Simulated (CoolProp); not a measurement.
Vapour-liquid equilibrium of R134a (1) + CF3OCH3 (HFE-143m) (2) at 341.9 K; x and y are mole fractions of (1).

The numbers come from the multi-fluid Helmholtz-energy mixture model, Tillner-Roth 1994 and Akasaka 2012; pair parameters Bell 2016 in CoolProp.

| x | bubble pressure (kPa) | y at the bubble point | dew pressure at overall composition x (kPa) | liquid density (mol/L) |
|---|---|---|---|---|
| 0.05 | 1762 | 0.057 | 1760 | 9.175 |
| 0.125 | ? | 0.139 | 1786 | 9.215 |
| 0.2 | 1820 | 0.220 | 1813 | 9.257 |
| 0.275 | 1847 | 0.298 | 1839 | 9.301 |
| 0.35 | ? | 0.375 | 1865 | 9.348 |
| 0.425 | ? | 0.450 | 1890 | 9.396 |
| 0.5 | 1922 | ? | 1914 | 9.447 |
| 0.575 | 1945 | 0.598 | ? | 9.499 |
| 0.65 | 1967 | 0.670 | 1961 | 9.554 |
| 0.725 | 1988 | 0.742 | 1983 | 9.611 |
| 0.8 | 2008 | 0.813 | 2004 | 9.671 |
| 0.875 | 2027 | 0.883 | 2025 | 9.732 |
| 0.95 | 2046 | 0.953 | 2045 | 9.795 |

**Question.** Complete the blanks.

**Answer.** 
- 0.125, bubble pressure (kPa): 1792
- 0.35, bubble pressure (kPa): 1873
- 0.425, bubble pressure (kPa): 1898
- 0.5, y at the bubble point: 0.524
- 0.575, dew pressure at overall composition x (kPa): 1938

No azeotrope shows between x = 0.05 and 0.95.

The pair parameters rest on a limited set of measurements; away from them the model extrapolates.
